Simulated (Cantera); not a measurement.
Dilute partial oxidation

An isothermal, constant-pressure homogeneous reactor starts with 0.229 % C2H4, 0.209 % O2, 99.6 % N2, equivalence ratio 3.3, at 1623 K and 0.987 atm.

Cantera simulation using GRI-Mech 3.0 (53 species, 325 reactions); the numbers are that mechanism's predictions, not measurements. GRI-Mech 3.0 was tuned for natural gas; its chemistry of ethylene as a main component is partial and can be far from experiment.

```csv
t (s),x C2H4,x O2,x CH4,x H2O,x NO,x CH2,x C2H6
0.000300,0.00220,0.00208,1.72e-7,5.54e-6,1.53e-10,4.01e-8,4.65e-9
0.000773,0.000142,0.000655,3.70e-5,0.000822,4.54e-6,6.40e-6,3.53e-7
0.00199,3.43e-6,6.10e-5,2.98e-5,0.00116,4.61e-6,8.02e-7,1.51e-7
0.00514,1.26e-6,1.42e-5,3.46e-5,0.00118,3.72e-6,1.20e-7,8.41e-8
0.0132,5.45e-7,4.99e-6,4.09e-5,0.00117,3.48e-6,2.10e-8,2.56e-8
0.0341,3.10e-7,1.67e-6,4.47e-5,0.00116,3.36e-6,6.17e-9,9.16e-9
0.0879,2.63e-7,2.85e-7,4.73e-5,0.00114,3.23e-6,3.48e-9,6.00e-9
0.227,2.64e-7,5.35e-9,5.05e-5,0.00111,3.00e-6,3.11e-9,5.99e-9
0.584,2.75e-7,3.84e-12,5.54e-5,0.00104,2.55e-6,3.07e-9,6.75e-9
1.51,2.82e-7,2.99e-12,6.01e-5,0.000973,1.91e-6,2.99e-9,7.38e-9
3.88,2.67e-7,2.37e-12,5.92e-5,0.000881,1.57e-6,2.65e-9,6.61e-9
10.0,2.28e-7,1.52e-12,5.18e-5,0.000719,1.43e-6,1.99e-9,4.48e-9
```
x: mole fraction; the columns are a selection and need not sum to one.

Equilibrium at this temperature and pressure: C2H4 2.08e-10, O2 <1e-12, CH4 5.21e-8, H2O 7.28e-9, NO <1e-12, CH2 1.12e-12, C2H6 <1e-12 (gas phase only).
